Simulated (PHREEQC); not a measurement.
Part of a PHREEQC output (ion-association model, phreeqc.dat) (species under 1e-09 mol/kgw left out):

```
Initial solution 1.

-----------------------------Solution composition------------------------------

	Elements           Molality       Moles

	Cl                5.800e-03   5.800e-03
	Na                4.400e-01   4.400e-01
	S(6)              2.206e-01   2.206e-01
	Zn                2.900e-03   2.900e-03

----------------------------Description of solution----------------------------

                                       pH  =   3.912      Charge balance
                                       pe  =   4.000
    Specific Conductance (µS/cm,  60°C)  = 49510
                        Density (g/cm³)  =   1.00986
                               Volume (L)  =   1.02164
                        Activity of water  =   0.990
                 Ionic strength (mol/kgw)  =   5.290e-01
                       Mass of water (kg)  =   1.000e+00
                 Total alkalinity (eq/kg)  =  -1.240e-03
                       Temperature (°C)  =  60.00
                  Electrical balance (eq)  =   2.291e-15
 Percent error, 100*(Cat-|An|)/(Cat+|An|)  =   0.00
                               Iterations  =   8
                                  Total H  = 1.110137e+02
                                  Total O  = 5.638870e+01

----------------------------Distribution of species----------------------------

                                               Log       Log       Log    mole V
   Species          Molality    Activity  Molality  Activity     Gamma  cm³/mol

   H+              1.631e-04   1.224e-04    -3.788    -3.912    -0.124      0.00
   OH-             1.279e-09   7.804e-10    -8.893    -9.108    -0.214     -2.46
   H2O             5.551e+01   9.898e-01     1.744    -0.004     0.000     18.32
Cl            5.800e-03
   Cl-             5.790e-03   3.638e-03    -2.237    -2.439    -0.202     18.90
   ZnCl+           9.974e-06   6.275e-06    -5.001    -5.202    -0.201      6.57
   ZnCl2           2.400e-08   2.711e-08    -7.620    -7.567     0.053     56.45
Na            4.400e-01
   Na+             3.744e-01   2.615e-01    -0.427    -0.583    -0.156      0.46
   NaSO4-          6.557e-02   4.416e-02    -1.183    -1.355    -0.172     18.78
S(6)          2.206e-01
   SO4-2           1.510e-01   2.763e-02    -0.821    -1.559    -0.738     19.66
   NaSO4-          6.557e-02   4.416e-02    -1.183    -1.355    -0.172     18.78
   ZnSO4           1.175e-03   1.327e-03    -2.930    -2.877     0.053     17.98
   HSO4-           1.077e-03   7.744e-04    -2.968    -3.111    -0.143     42.21
   Zn(SO4)2-2      8.761e-04   2.342e-04    -3.057    -3.630    -0.573      9.73
Zn            2.900e-03
   ZnSO4           1.175e-03   1.327e-03    -2.930    -2.877     0.053     17.98
   Zn(SO4)2-2      8.761e-04   2.342e-04    -3.057    -3.630    -0.573      9.73
   Zn+2            8.386e-04   1.611e-04    -3.076    -3.793    -0.717    -25.64
   ZnCl+           9.974e-06   6.275e-06    -5.001    -5.202    -0.201      6.57
   ZnCl2           2.400e-08   2.711e-08    -7.620    -7.567     0.053     56.45
   ZnOH+           2.136e-08   1.536e-08    -7.670    -7.814    -0.143     (0)

------------------------------Saturation indices-------------------------------

  Phase               SI** log IAP   log K(333 K,   1 atm)

  H2(g)           -15.97    -19.11   -3.14  H2
  H2O(g)           -0.71     -0.00    0.71  H2O
  Halite           -4.62     -3.02    1.60  NaCl
  O2(g)           -41.00    -44.06   -3.06  O2
  Zn(OH)2(e)       -7.48      4.02   11.50  Zn(OH)2

**For a gas, SI = log10(fugacity). Fugacity = pressure * phi / 1 atm.
  For ideal gases, phi = 1.
```

Question: What share of the Na does its main species hold, and what mean charge does dissolved Na carry?

Answer: Na+ holds 85 % of the Na; over all its species the charge per Na is 0.70.

Precipitation was switched off in this run. Away from 25 °C the constants follow the database's enthalpies or fits; those with neither stay at their 25 °C values. Rows of some solids may be left out of the saturation table. The pe isn't typed and stays at its default of 4, so the indices of metals, sulfur and redox gases mean little. Solids whose constants lack an enthalpy keep their 25 °C log K in the table.
